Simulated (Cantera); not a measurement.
A perfectly stirred reactor is fed with C2H6 : O2 : N2 = 1 : 4.38 : 16.4 (molar parts), equivalence ratio 0.80, at 3.50 bar; it is adiabatic with a 775 K inlet, and is followed from long to short residence time, starting on the burning branch (τ in s: 0.18, 0.065, 0.024, 0.0089, 0.0033, 0.0012, 0.00045, 0.00017, 6.1e-05, 2.3e-05).

Model: GRI-Mech 3.0 (53 species, 325 reactions), integrated in Cantera.

Problem. Predict: blow-out, bracketed by the residence times tried; x(C2H6) at τ = 0.180 s; x(O2) at τ = 0.180 s; x(HCN) at τ = 0.180 s; x(CH2O) at τ = 0.180 s; x(O) at τ = 0.180 s; x(C2H6) at τ = 1.20 ms; x(O2) at τ = 1.20 ms; x(HCN) at τ = 1.20 ms; x(CH2O) at τ = 1.20 ms; x(O) at τ = 1.20 ms.

Solution. 
- blow-out, bracketed by the residence times tried: burning at 23.0 µs, the shortest tried
- x(C2H6) at τ = 0.180 s: 2.48e-8
- x(O2) at τ = 0.180 s: 0.0372
- x(HCN) at τ = 0.180 s: 4.66e-8
- x(CH2O) at τ = 0.180 s: 4.53e-8
- x(O) at τ = 0.180 s: 0.000723
- x(C2H6) at τ = 1.20 ms: 3.12e-6
- x(O2) at τ = 1.20 ms: 0.0419
- x(HCN) at τ = 1.20 ms: 3.49e-7
- x(CH2O) at τ = 1.20 ms: 3.99e-6
- x(O) at τ = 1.20 ms: 0.00159
